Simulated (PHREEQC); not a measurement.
PHREEQC input (ion-association model, wateq4f.dat):

```
SOLUTION 1
  temp 25
  units mmol/kgw
  pH 7 charge
  S(6) 8.5
  Cl 8.6
  Cu(2) 4.3
END
```

Output (species under 1e-10 mol/kgw left out):

```
Initial solution 1.

-----------------------------Solution composition------------------------------

	Elements           Molality       Moles

	Cl                8.600e-03   8.600e-03
	Cu(2)             4.300e-03   4.300e-03
	S(6)              8.500e-03   8.500e-03

----------------------------Description of solution----------------------------

                                       pH  =   1.918      Charge balance
                                       pe  =   4.000
                        Activity of water  =   0.999
                 Ionic strength (mol/kgw)  =   2.830e-02
                       Mass of water (kg)  =   1.000e+00
                 Total alkalinity (eq/kg)  =  -1.700e-02
                       Temperature (°C)  =  25.00
                  Electrical balance (eq)  =   3.227e-14
 Percent error, 100*(Cat-|An|)/(Cat+|An|)  =   0.00
                               Iterations  =   9
                                  Total H  = 1.110294e+02
                                  Total O  = 5.554022e+01

----------------------------Distribution of species----------------------------

                                               Log       Log       Log    mole V
   Species          Molality    Activity  Molality  Activity     Gamma  cm³/mol

   H+              1.377e-02   1.207e-02    -1.861    -1.918    -0.057      0.00
   H2O             5.551e+01   9.994e-01     1.744    -0.000     0.000     18.07
Cl            8.600e-03
   Cl-             8.557e-03   7.259e-03    -2.068    -2.139    -0.071     (0)
   CuCl+           4.275e-05   3.636e-05    -4.369    -4.439    -0.070     (0)
   CuCl2           1.408e-07   1.417e-07    -6.851    -6.849     0.003     (0)
Cu(2)         4.300e-03
   Cu+2            3.369e-03   1.861e-03    -2.472    -2.730    -0.258     (0)
   CuSO4           8.880e-04   8.938e-04    -3.052    -3.049     0.003     (0)
   CuCl+           4.275e-05   3.636e-05    -4.369    -4.439    -0.070     (0)
   CuCl2           1.408e-07   1.417e-07    -6.851    -6.849     0.003     (0)
   CuOH+           1.812e-09   1.542e-09    -8.742    -8.812    -0.070     (0)
S(6)          8.500e-03
   SO4-2           4.380e-03   2.352e-03    -2.359    -2.629    -0.270     (0)
   HSO4-           3.232e-03   2.759e-03    -2.491    -2.559    -0.069     (0)
   CuSO4           8.880e-04   8.938e-04    -3.052    -3.049     0.003     (0)

------------------------------Saturation indices-------------------------------

  Phase               SI** log IAP   log K(298 K,   1 atm)

  Antlerite       -11.44     -3.15    8.29  Cu3(OH)4SO4
  Atacamite        -9.19     -1.85    7.34  Cu2(OH)3Cl
  Brochantite     -17.38     -2.04   15.34  Cu4(OH)6SO4
  Chalcanthite     -2.72     -5.36   -2.64  CuSO4:5H2O
  Cu(OH)2          -7.53      1.11    8.64  Cu(OH)2
  CuOCuSO4        -15.78     -4.25   11.53  CuO:CuSO4
  CuSO4            -8.37     -5.36    3.01  CuSO4
  H2(g)           -11.84    -14.99   -3.15  H2
  H2O(g)           -1.51     -0.00    1.51  H2O
  Langite         -18.83     -2.04   16.79  Cu4(OH)6SO4:H2O
  Melanothallite  -10.74     -7.01    3.73  CuCl2
  O2(g)           -59.51    -62.41   -2.89  O2
  Tenorite         -6.51      1.11    7.62  CuO

**For a gas, SI = log10(fugacity). Fugacity = pressure * phi / 1 atm.
  For ideal gases, phi = 1.
```

This is a speciation only: nothing precipitates in the calculation. Complexes and solids missing from the database can't appear. Rows of some solids may be left out of the saturation table. The pe isn't typed and stays at its default of 4, so the indices of metals, sulfur and redox gases mean little.
